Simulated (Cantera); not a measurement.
Source: NASA polynomial tables (part measured, part estimated), evaluated in Cantera. Values are per mole of reaction as written; species without (g) are pure solids or liquids, kept so even where they would boil at 1 bar.

Between 300 and 1498 K, where is each reaction favourable under standard conditions?
- Ti3O5 + 2 H2O(g) = 4 OH(g) + 3 TiO(g)
- 4 Ti + 3 H2O2(g) = 2 Ti2O3 + 3 H2(g)


- Ti3O5 + 2 H2O(g) = 4 OH(g) + 3 TiO(g): ΔG° is 2985 kJ at 300 K and 1946 kJ at 1498 K; it stays positive (K < 1). ΔH° is 3189 kJ and ΔS° 830 J/K at 1498 K.
- 4 Ti + 3 H2O2(g) = 2 Ti2O3 + 3 H2(g): ΔG° is -2549 kJ at 300 K and -2307 kJ at 1498 K; it stays negative (K > 1). ΔH° is -2559 kJ and ΔS° -168 J/K at 1498 K.
